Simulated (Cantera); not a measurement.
Input: 1 mol SiO2, 0.95 mol CO, 0.23 mol N2, 4.6 mol C, at 1527 °C and 0.0100 bar.

Cantera equilibrium calculation (NASA polynomials, part measured and part estimated; ideal gas, pure solids and liquids). Candidate condensed phases: C, Si, SiC, SiO2, Si2N2O, Si3N4; 34 gas species. Kinetics and transport are ignored.

Base state: CO 0.923, N2 0.0723, SiO 0.00513 (mole fractions); condensed: C(graphite) + SiC(s).

Problem. What changes in the equilibrium state with this change: SiO2 replaced by PbO?

Solution. 
```json
[
 {"species": "CO", "before": "0.923", "after": "0.613"},
 {"species": "Pb", "before": "0", "after": "0.314"},
 {"species": "N2", "before": "0.0723", "after": "0.0723"},
 {"species": "SiO", "before": "0.00513", "after": "0"},
 {"species": "C(graphite), mol", "before": "1.63", "after": "3.60"},
 {"species": "SiC(s), mol", "before": "0.984", "after": "0"}
]
```
Further candidate phases: Pb, PbO, PbO2, Pb3O4.

Problem. What changes in the equilibrium state with this change: C from 4.6 to 0.86 mol?

Solution. 
```csv
species,before,after
CO,0.923,0.624
SiO,0.00513,0.297
N2,0.0723,0.0793
CO2,6.35e-7,0.000121
"C(graphite), mol",1.63,0
"SiC(s), mol",0.984,0
"SiO2(condensed), mol",0,0.140
```
The tables hold silica as quartz up to 1696 K and as liquid above; real silica turns to tridymite and cristobalite and melts near 1996 K.
